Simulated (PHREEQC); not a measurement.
PHREEQC input (ion-association model, wateq4f.dat):

```
SOLUTION 1
  temp 5
  units mmol/kgw
  pH 7 charge
  F 108
  Si 15
  N(-3) 30
  As(5) 1.9
END
```

Output (species under 1e-12 mol/kgw left out):

```
Initial solution 1.

-----------------------------Solution composition------------------------------

	Elements           Molality       Moles

	As(5)             1.900e-03   1.900e-03
	F                 1.080e-01   1.080e-01
	N(-3)             3.000e-02   3.000e-02
	Si                1.500e-02   1.500e-02

----------------------------Description of solution----------------------------

                                       pH  =   2.379      Charge balance
                                       pe  =   4.000
                        Activity of water  =   0.999
                 Ionic strength (mol/kgw)  =   4.987e-02
                       Mass of water (kg)  =   1.000e+00
                 Total alkalinity (eq/kg)  =  -7.990e-02
                       Temperature (°C)  =   5.00
                  Electrical balance (eq)  =   3.123e-17
 Percent error, 100*(Cat-|An|)/(Cat+|An|)  =   0.00
                               Iterations  =  12
                                  Total H  = 1.111561e+02
                                  Total O  = 5.551382e+01

----------------------------Distribution of species----------------------------

                                               Log       Log       Log    mole V
   Species          Molality    Activity  Molality  Activity     Gamma  cm³/mol

   H+              4.868e-03   4.174e-03    -2.313    -2.379    -0.067      0.00
   H2O             5.551e+01   9.988e-01     1.744    -0.001     0.000     18.02
As(5)         1.900e-03
   H2AsO4-         1.222e-03   1.010e-03    -2.913    -2.996    -0.083     (0)
   H3AsO4          6.776e-04   6.854e-04    -3.169    -3.164     0.005     (0)
   HAsO4-2         3.270e-08   1.525e-08    -7.485    -7.817    -0.331     (0)
F             1.080e-01
   SiF6-2          1.500e-02   7.116e-03    -1.824    -2.148    -0.324     (0)
   HF              1.256e-02   1.271e-02    -1.901    -1.896     0.005     (0)
   F-              3.506e-03   2.863e-03    -2.455    -2.543    -0.088     (0)
   H2F2            8.277e-04   8.372e-04    -3.082    -3.077     0.005     (0)
   HF2-            1.388e-04   1.134e-04    -3.858    -3.946    -0.088     (0)
N(-3)         3.000e-02
   NH4+            3.000e-02   2.479e-02    -1.523    -1.606    -0.083     (0)
   NH3             7.415e-10   7.415e-10    -9.130    -9.130     0.000     (0)
Si            1.500e-02
   SiF6-2          1.500e-02   7.116e-03    -1.824    -2.148    -0.324     (0)
   H4SiO4          3.845e-09   3.889e-09    -8.415    -8.410     0.005     (0)

------------------------------Saturation indices-------------------------------

  Phase               SI** log IAP   log K(278 K,   1 atm)

  As2O5(cr)       -14.95     -6.33    8.63  As2O5
  Chalcedony       -4.61     -8.41   -3.80  SiO2
  Cristobalite     -4.53     -8.41   -3.88  SiO2
  H2(g)           -12.76    -15.82   -3.06  H2
  H2O(g)           -2.07     -0.00    2.06  H2O
  NH3(g)          -11.33     -9.13    2.20  NH3
  O2(g)           -64.95    -67.67   -2.71  O2
  Quartz           -4.11     -8.41   -4.30  SiO2
  Silicagel        -5.16     -8.41   -3.25  SiO2
  SiO2(a)          -5.52     -8.41   -2.89  SiO2

**For a gas, SI = log10(fugacity). Fugacity = pressure * phi / 1 atm.
  For ideal gases, phi = 1.
```

This is a speciation only: nothing precipitates in the calculation. Complexes and solids missing from the database can't appear. Away from 25 °C the constants follow the database's enthalpies or fits; those with neither stay at their 25 °C values. SiF6-2 is the database's only silicon fluoride. Rows of some solids may be left out of the saturation table. The pe isn't typed and stays at its default of 4, so the indices of metals, sulfur and redox gases mean little. Solids whose constants lack an enthalpy keep their 25 °C log K in the table.
